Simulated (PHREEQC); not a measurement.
PHREEQC input (ion-association model, phreeqc.dat):

```
SOLUTION 1
  temp 25
  units mmol/kgw
  pH 7 charge
END
USE solution 1
INCREMENTAL_REACTIONS true
KINETICS 1
  Quartz
    -formula SiO2
    -m0 0.35
    -parms 66 1
  -steps 100000 58000 93000 147000 233000 369000 580000 930000 1.47e+06 2.33e+06 3.69e+06 5.8e+06 9.3e+06 1.47e+07 2.33e+07 3.69e+07
  -cvode true
EQUILIBRIUM_PHASES 1
  O2(g) -0.68 10
SELECTED_OUTPUT 1
  -reset false
  -pH true
  -pe true
  -ionic_strength true
  -water true
  -kinetic_reactants Quartz
  -totals Si
  -molalities H+ H4SiO4 OH- O2 H3SiO4- H2SiO4-2
  -saturation_indices Quartz
PRINT
  -reset false
END
```

Selected output (columns that matter, 16 of 16 rows; time (s) added in front):

```
time (s)	pH	mu	Si	m_H+	m_H4SiO4	m_OH-	si_Quartz	k_Quartz	dk_Quartz
100000	6.9972	1.0068e-07	4.6914e-08	1.0068e-07	4.6846e-08	1.0061e-07	-3.3489	0.35	-4.6914e-08
158000	6.9971	1.007e-07	7.4119e-08	1.007e-07	7.4011e-08	1.0059e-07	-3.1503	0.35	-2.7205e-08
251000	6.997	1.0073e-07	1.1772e-07	1.0073e-07	1.1755e-07	1.0056e-07	-2.9494	0.35	-4.3601e-08
398000	6.9968	1.0078e-07	1.8659e-07	1.0078e-07	1.8632e-07	1.0051e-07	-2.7493	0.35	-6.8869e-08
631000	6.9964	1.0086e-07	2.9563e-07	1.0086e-07	2.952e-07	1.0043e-07	-2.5495	0.35	-1.0904e-07
1e+06	6.9959	1.0099e-07	4.6806e-07	1.0099e-07	4.6738e-07	1.003e-07	-2.3499	0.35	-1.7243e-07
1.58e+06	6.9951	1.0118e-07	7.385e-07	1.0118e-07	7.3743e-07	1.0011e-07	-2.1519	0.35	-2.7044e-07
2.51e+06	6.9937	1.015e-07	1.1707e-06	1.015e-07	1.169e-06	9.9797e-08	-1.9518	0.35	-4.3218e-07
3.98e+06	6.9916	1.0199e-07	1.8502e-06	1.0199e-07	1.8475e-06	9.9316e-08	-1.753	0.35	-6.7951e-07
6.31e+06	6.9883	1.0276e-07	2.9182e-06	1.0276e-07	2.914e-06	9.8573e-08	-1.5551	0.35	-1.068e-06
1e+07	6.9833	1.0395e-07	4.587e-06	1.0395e-07	4.5805e-06	9.7445e-08	-1.3587	0.35	-1.6689e-06
1.58e+07	6.9759	1.0575e-07	7.1552e-06	1.0575e-07	7.1453e-06	9.5783e-08	-1.1656	0.34999	-2.5682e-06
2.51e+07	6.9648	1.0849e-07	1.1137e-05	1.0849e-07	1.1122e-05	9.3365e-08	-0.9734	0.34999	-3.9816e-06
3.98e+07	6.9491	1.1247e-07	1.7102e-05	1.1247e-07	1.708e-05	9.0063e-08	-0.7871	0.34998	-5.9655e-06
6.31e+07	6.9282	1.1803e-07	2.5792e-05	1.1803e-07	2.576e-05	8.5823e-08	-0.6086	0.34997	-8.6895e-06
1e+08	6.9021	1.2532e-07	3.7829e-05	1.2532e-07	3.7784e-05	8.0831e-08	-0.4423	0.34996	-1.2037e-05
```
